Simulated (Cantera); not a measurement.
Feed: 1 mol Si, 0.019 mol CO₂, a varied amount of H₂, equilibrated at 1 atm.

Cantera equilibrium calculation (NASA polynomials, part measured and part estimated; ideal gas, pure solids and liquids). Candidate condensed phases: C, C₆H₆, C₇H₈, C₈H₁₈, H₂O, Si, SiC, SiO₂; 123 gas species. Mutual solubility and eutectic melting of coexisting phases are not modelled. The tables hold silica as quartz up to 1696 K and as liquid above; real silica turns to tridymite and cristobalite and melts near 1996 K. Rates play no part.

Q: What condenses at these points (T in °C, n(H₂) in mol): (577, 21); (1102, 74); (1327, 29); (1177, 5.9); (1102, 15)?

A: 
| T (°C) | n(H₂) in mol | condensed phases | Si condensed (%) |
|---|---|---|---|
| 577 | 21 | Si + SiC + SiO₂ | 100.0 |
| 1102 | 74 | Si + SiC + SiO₂ | 99.7 |
| 1327 | 29 | Si + SiC | 96.3 |
| 1177 | 5.9 | Si + SiC + SiO₂ | 99.9 |
| 1102 | 15 | Si + SiC + SiO₂ | 99.9 |
